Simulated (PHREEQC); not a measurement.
Predominance of Cd at 25 °C: total Cd 1e-05 mol/kgw, in an inert sodium salt; pH is set by adding NaOH or an inert acid, and the ionic strength runs from 0.10 to 0.63 mol/kgw over the map. No CO2 enters from the air. The second axis is log10 of total C(4) in mol/kgw; Cd is present as Cd, under 0.21 atm of O2. Only these solids could form: Cd(OH)2, Otavite.  Each point names the form that holds most of the Cd.

Equilibrium calculation in PHREEQC: ion-association model, wateq4f.dat.

**Question.** At log total C(4) = -2.67, how does the predominant form change with pH (grid from 1 to 13, step 1)?

**Answer.** Cd+2 at pH 1 to 6; Otavite (solid) at pH 7 to 11; Cd(OH)2 (solid) at pH 12 to 13.

**Question.** At log total C(4) = -5.58, how does the predominant form change with pH (grid from 1 to 13, step 1)?

**Answer.** Cd+2 at pH 1 to 9; Cd(OH)2 (solid) at pH 10 to 13.

Phases and species missing from the database can't appear, and slow reactions may keep a real system off this map.
